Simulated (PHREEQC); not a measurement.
PHREEQC input (ion-association model, phreeqc.dat):

```
SOLUTION 1
  temp 25
  units mmol/kgw
  pH 7 charge
  Si 0.64
END
```

Output (species under 1e-10 mol/kgw left out):

```
Initial solution 1.

-----------------------------Solution composition------------------------------

	Elements           Molality       Moles

	Si                6.400e-04   6.400e-04

----------------------------Description of solution----------------------------

                                       pH  =   6.491      Charge balance
                                       pe  =   4.000
    Specific Conductance (µS/cm,  25°C)  = 0
                        Density (g/cm³)  =   0.99707
                               Volume (L)  =   1.00300
                        Activity of water  =   1.000
                 Ionic strength (mol/kgw)  =   3.234e-07
                       Mass of water (kg)  =   1.000e+00
                 Total alkalinity (eq/kg)  =  -2.453e-16
                       Temperature (°C)  =  25.00
                  Electrical balance (eq)  =   2.453e-16
 Percent error, 100*(Cat-|An|)/(Cat+|An|)  =   0.00
                               Iterations  =   4
                                  Total H  = 1.110150e+02
                                  Total O  = 5.550878e+01

----------------------------Distribution of species----------------------------

                                               Log       Log       Log    mole V
   Species          Molality    Activity  Molality  Activity     Gamma  cm³/mol

   H+              3.234e-07   3.232e-07    -6.490    -6.491    -0.000      0.00
   OH-             3.134e-08   3.132e-08    -7.504    -7.504    -0.000     -4.14
   H2O             5.551e+01   1.000e+00     1.744    -0.000     0.000     18.07
Si            6.400e-04
   H4SiO4          6.397e-04   6.397e-04    -3.194    -3.194     0.000     52.08
   H3SiO4-         2.921e-07   2.919e-07    -6.535    -6.535    -0.000     27.94

------------------------------Saturation indices-------------------------------

  Phase               SI** log IAP   log K(298 K,   1 atm)

  Chalcedony        0.36     -3.19   -3.55  SiO2
  H2(g)           -21.03    -24.13   -3.10  H2
  H2O(g)           -1.50     -0.00    1.50  H2O
  O2(g)           -41.23    -44.12   -2.89  O2
  Quartz            0.79     -3.19   -3.98  SiO2
  SiO2(a)          -0.48     -3.19   -2.71  SiO2

**For a gas, SI = log10(fugacity). Fugacity = pressure * phi / 1 atm.
  For ideal gases, phi = 1.
```

This is a speciation only: nothing precipitates in the calculation. The solution is supersaturated, for example in Quartz (slow to form), Chalcedony (slow to form), so a real one may precipitate; this is no full list. Rows of some solids may be left out of the saturation table. The pe isn't typed and stays at its default of 4, so the indices of metals, sulfur and redox gases mean little. The printed conductance leaves out ions that have no diffusion coefficient in the database.
